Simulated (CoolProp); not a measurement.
500 sccm (0 °C, 1 atm) of nitrogen bubbles through liquid n-dodecane at 366.8 K and leaves saturated at a total pressure of 0.0397 MPa (ideal gas phase). Each further row changes one setting.

Computed with CoolProp (reference Helmholtz-energy equation of state, Lemmon 2004). It is a short technical equation, of lower accuracy than the large ones.

```
case                       vapour pressure (kPa)  mole fraction of vapour  delivery (mg/min)  delivery (sccm)  change of delivery for a bath 1 K warmer (%)
-------------------------  ---------------------  -----------------------  -----------------  ---------------  --------------------------------------------
as stated                                   1.49                        …                148                …                                           5.3
bath temperature 371.8 K                       …                        …                191                …                                             …
total pressure 0.0794 MPa                   1.49                        …               72.7             9.57                                             …
```

Problem. Complete the blanks.

Solution. 
- as stated, mole fraction of vapour: 0.0375
- as stated, delivery (sccm): 19.5
- bath temperature 371.8 K, vapour pressure (kPa): 1.90
- bath temperature 371.8 K, mole fraction of vapour: 0.0479
- bath temperature 371.8 K, delivery (sccm): 25.1
- bath temperature 371.8 K, change of delivery for a bath 1 K warmer (%): 5.1
- total pressure 0.0794 MPa, mole fraction of vapour: 0.0188
- total pressure 0.0794 MPa, change of delivery for a bath 1 K warmer (%): 5.2
